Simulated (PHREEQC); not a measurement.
Consider water at 20 °C with 0.2 mol HI and 0.00015 mol CaSO4 per kg of water. Closed to the air; pH follows from the charge balance.

Computed with PHREEQC (ion-association model, wateq4f.dat).

Precipitation was switched off in this run.

Q: Estimate the pH, activity of water.

A: pH 0.80; activity of water 0.993.

Q: In which forms is S present?

A: HSO4- 85 %, SO4-2 15 % of the S.
